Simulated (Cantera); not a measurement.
A Cantera script and what it prints.

```python
import numpy as np
import cantera as ct

gas_names = """
    NO2 NO
""".split()
cond_names = """
    Ba(cr) Ba(L) BaO(s) BaO(L)
""".split()


# ... load() reads the species with a 1 bar reference pressure and builds the phases ...
species = {s.name: s for s in load("nasa_gas.yaml", gas_names) + load("nasa_condensed.yaml", cond_names)}
# Each term lists the table entries of one substance; the one whose range holds T is used.
reactions = {
    'Ba + NO2(g) = BaO + NO(g)':
        [(-1, ['Ba(cr)', 'Ba(L)']), (-1, ['NO2']), (1, ['BaO(s)', 'BaO(L)']), (1, ['NO'])],
}


def pick(names, T):
    return next(species[n] for n in names if species[n].thermo.min_temp <= T <= species[n].thermo.max_temp)


results = []
for label, terms in reactions.items():
    print(label)
    print("     T/K   dH/kJ  dS/(J/K)   dG/kJ   log10 K")
    for T in [2025, 2100, 2175, 2250, 2325, 2400, 2475, 2550, 2625, 2700]:
        used = [(nu, pick(names, T)) for nu, names in terms]
        dH = sum(nu * s.thermo.h(T) for nu, s in used) / 1e6
        dS = sum(nu * s.thermo.s(T) for nu, s in used) / 1e3
        dG = dH - T * dS / 1e3
        logK = -dG * 1e6 / (ct.gas_constant * T * np.log(10))
        results.append((label, T, dH, dS, dG, logK, [s.name for _, s in used]))
        print(f"{T:8g} {dH:8.1f} {dS:8.1f} {dG:8.1f} {logK:8.2f}")
```

Result:

```
Ba + NO2(g) = BaO + NO(g)
     T/K   dH/kJ  dS/(J/K)   dG/kJ   log10 K
    2025   -495.4    -20.5   -453.9    11.71
    2100   -495.2    -20.4   -452.4    11.25
    2175   -494.9    -20.3   -450.8    10.83
    2250   -494.6    -20.1   -449.3    10.43
    2325   -435.7      5.6   -448.8    10.08
    2400   -435.4      5.8   -449.2     9.78
    2475   -435.0      5.9   -449.7     9.49
    2550   -434.7      6.1   -450.1     9.22
    2625   -434.4      6.2   -450.6     8.97
    2700   -434.1      6.3   -451.1     8.73
```

Standard-state values (1 bar) from the NASA 1993 polynomials, evaluated with Cantera. Condensed species are held in their standard states even where they would react or evaporate.
